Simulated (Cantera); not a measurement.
## Reactions in the system Cr-N-O

Standard-state values (1 bar) from the NASA 1993 polynomials, evaluated with Cantera. Values are per mole of reaction as written; species without (g) are pure solids or liquids, kept so even where they would boil at 1 bar.

2 CrO3(g) = Cr2O3 + O3(g)

```json
[
 {"T (K)": "1123", "ΔH° (kJ)": "-385.3", "ΔS° (J/K)": "-175.8", "ΔG° (kJ)": "-187.9", "log10 K": "8.74"},
 {"T (K)": "1173", "ΔH° (kJ)": "-384.0", "ΔS° (J/K)": "-174.7", "ΔG° (kJ)": "-179.1", "log10 K": "7.98"},
 {"T (K)": "1223", "ΔH° (kJ)": "-382.8", "ΔS° (J/K)": "-173.7", "ΔG° (kJ)": "-170.4", "log10 K": "7.28"},
 {"T (K)": "1273", "ΔH° (kJ)": "-381.5", "ΔS° (J/K)": "-172.6", "ΔG° (kJ)": "-161.7", "log10 K": "6.64"},
 {"T (K)": "1323", "ΔH° (kJ)": "-380.2", "ΔS° (J/K)": "-171.6", "ΔG° (kJ)": "-153.1", "log10 K": "6.05"},
 {"T (K)": "1373", "ΔH° (kJ)": "-378.9", "ΔS° (J/K)": "-170.7", "ΔG° (kJ)": "-144.6", "log10 K": "5.50"},
 {"T (K)": "1423", "ΔH° (kJ)": "-377.5", "ΔS° (J/K)": "-169.7", "ΔG° (kJ)": "-136.1", "log10 K": "4.99"},
 {"T (K)": "1473", "ΔH° (kJ)": "-376.1", "ΔS° (J/K)": "-168.7", "ΔG° (kJ)": "-127.6", "log10 K": "4.52"}
]
```

N2O(g) + Cr = NO(g) + CrN

```
T (K)  ΔH° (kJ)  ΔS° (J/K)  ΔG° (kJ)  log10 K
-----  --------  ---------  --------  -------
1123     -103.7       13.2    -118.5     5.51
1173     -103.8       13.1    -119.2     5.31
1223     -103.9       13.0    -119.8     5.12
1273     -104.1       12.9    -120.5     4.94
1323     -104.4       12.7    -121.1     4.78
1373     -104.6       12.5    -121.8     4.63
1423     -105.0       12.2    -122.4     4.49
1473     -105.3       12.0    -123.0     4.36
```

NO(g) + Cr = CrN + O(g)

```csv
T (K),ΔH° (kJ),ΔS° (J/K),ΔG° (kJ),log10 K
1123,50.2,-19.1,71.6,-3.33
1173,50.5,-18.9,72.6,-3.23
1223,50.7,-18.6,73.5,-3.14
1273,51.0,-18.5,74.5,-3.05
1323,51.1,-18.3,75.4,-2.98
1373,51.3,-18.2,76.3,-2.90
1423,51.4,-18.1,77.2,-2.83
1473,51.4,-18.1,78.1,-2.77
```
